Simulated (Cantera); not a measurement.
Standard-state values (1 bar) from the NASA 1993 polynomials, evaluated with Cantera. Values are per mole of reaction as written; species without (g) are pure solids or liquids, kept so even where they would boil at 1 bar.

6 Al + 3 N2O(g) ⇌ 6 AlN + O3(g)

```csv
T (K),ΔH° (kJ),ΔS° (J/K),ΔG° (kJ),log10 K
600,?,?,?,?
625,-2015.5,-482.3,-1714.1,143.25
650,?,?,?,?
675,?,?,?,?
700,-2015.7,-482.5,-1677.9,125.21
725,?,?,?,?
```

Fill in the missing entries.


- 600, ΔH° (kJ): -2015.5
- 600, ΔS° (J/K): -482.2
- 600, ΔG° (kJ): -1726.2
- 600, log10 K: 150.27
- 650, ΔH° (kJ): -2015.6
- 650, ΔS° (J/K): -482.3
- 650, ΔG° (kJ): -1702.0
- 650, log10 K: 136.78
- 675, ΔH° (kJ): -2015.6
- 675, ΔS° (J/K): -482.4
- 675, ΔG° (kJ): -1690.0
- 675, log10 K: 130.78
- 725, ΔH° (kJ): -2015.7
- 725, ΔS° (J/K): -482.6
- 725, ΔG° (kJ): -1665.9
- 725, log10 K: 120.02
